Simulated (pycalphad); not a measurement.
An equivalent pycalphad script:

```python
from pycalphad import Database, equilibrium, calculate, variables as v
import numpy as np
db = Database('COST507.tdb')
comps = ['TI', 'SI', 'MN', 'VA']
phases = ['ALPHA_TIMN', 'BCC_A2', 'BETA_TIMN', 'CBCC_A12', 'CUB_A13', 'DIAMOND_A4', 'FCC_A1', 'HCP_A3', 'LAVES_C14', 'LIQUID', 'MN11SI19', 'MN3SI', 'MN3TI', 'MN4TI', 'MN5SI3', 'MN6SI', 'MN9SI2', 'MNSI', 'SI2TI', 'SI3TI5', 'SI4TI5', 'SITI', 'SITI3']
eq = equilibrium(db, comps, phases, {v.X('SI'): 0.0085, v.X('MN'): 0.2652, v.T: np.arange(2600, 499, -75), v.P: 101325, v.N: 1}, output=['HM', 'SM'])
```

Source of the numbers: pycalphad with the COST 507 light-alloy database (1999); pressure 1 atm. No gas phase is included, though pure Mn would boil below 2600 K. The data set is of 1999 and partly superseded. The system is extrapolated from its subsystems; higher-order compounds may be missing. Amounts are mole fractions of atoms. Kinetics are ignored, which matters at the lower temperatures.

Results at three of the temperatures:

```
T = 2450.00 K, P = 101325 Pa, N = 1 mol of atoms
G = -189153 J/mol, H = 88948 J/mol, S = 113.51 J/(mol K)  (SER reference)
chemical potentials (J/mol): Ti -178482, Si -393657, Mn -211821
phase             fraction      x(Ti)      x(Si)      x(Mn)
LIQUID              1.0000     0.7263     0.0085     0.2652
```

```
T = 1400.00 K, P = 101325 Pa, N = 1 mol of atoms
G = -82789 J/mol, H = 33492 J/mol, S = 83.06 J/(mol K)  (SER reference)
chemical potentials (J/mol): Ti -77469, Si -255649, Mn -91816
phase             fraction      x(Ti)      x(Si)      x(Mn)
BCC_A2              1.0000     0.7263     0.0085     0.2652
```

```
T = 1025.00 K, P = 101325 Pa, N = 1 mol of atoms
G = -53573 J/mol, H = 20453 J/mol, S = 72.22 J/(mol K)  (SER reference)
chemical potentials (J/mol): Ti -48138, Si -223384, Mn -63014
phase             fraction      x(Ti)      x(Si)      x(Mn)
BCC_A2              0.8024     0.7820     0.0106     0.2074
ALPHA_TIMN          0.1976     0.5000       none     0.5000
```

Changes of the phase set, refined by bisection:

```tsv
T (K)	phases above	phases below
1565.9	liquid	bcc + liquid
1439.2	bcc + liquid	bcc
1307.1	bcc	bcc + BETA_TIMN
1210.9	bcc + BETA_TIMN	ALPHA_TIMN + bcc + BETA_TIMN
1210.8	ALPHA_TIMN + bcc + BETA_TIMN	ALPHA_TIMN + bcc
1021.1	ALPHA_TIMN + bcc	ALPHA_TIMN + bcc + SITI3
827.1	ALPHA_TIMN + bcc + SITI3	ALPHA_TIMN + hcp + SITI3
```

Database names, with the compositions (at.%) that they take in these runs: BETA_TIMN: Mn 52 Ti 48; ALPHA_TIMN: Ti 50 Mn 50; SITI3: Ti 75 Si 25. BCC_A2 is bcc. An entry "none" or "no" means that the model of the phase leaves that element out.
